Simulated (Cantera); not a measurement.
Input: 1 mol Si2H6, 0.39 mol N2O.

Method: chemical equilibrium by Gibbs-energy minimisation in Cantera with the NASA 1993 tables (ideal gas, pure condensed phases). Candidate condensed phases: H2O, Si, SiO2, Si2N2O, Si3N4; 35 gas species. The feed counts by its element totals alone. Mutual solubility and eutectic melting of coexisting phases are not modelled. Rates play no part.

### Question
What condenses at these points (T in K, P in Pa): (1100, 29000); (1800, 210); (800, 17); (1200, 2400); (1500, 5)?

### Answer
| T (K) | P in Pa | condensed phases | Si condensed (%) |
|---|---|---|---|
| 1100 | 29000 | Si + Si2N2O | 100.0 |
| 1800 | 210 | Si | 80.2 |
| 800 | 17 | Si + Si2N2O | 100.0 |
| 1200 | 2400 | Si + Si2N2O | 100.0 |
| 1500 | 5 | Si | 80.5 |
